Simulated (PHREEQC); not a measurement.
Copper plating or etch bath: speciation

A solution holds 130 mmol/kgw CuSO4, 7.9 mmol/kgw HCl and 50 mmol/kgw FeCl3, at 18 °C. Closed to the air; pH follows from the charge balance.

Equilibrium calculation in PHREEQC: ion-association model, wateq4f.dat.

Q: Give the saturation index SI = log(IAP/K) of Chalcanthite (CuSO4:5H2O), Hematite (Fe2O3), before anything precipitates. Which could form?

A: Chalcanthite -1.02; Hematite +10.78. Supersaturated: Hematite. (pH 2.40.)
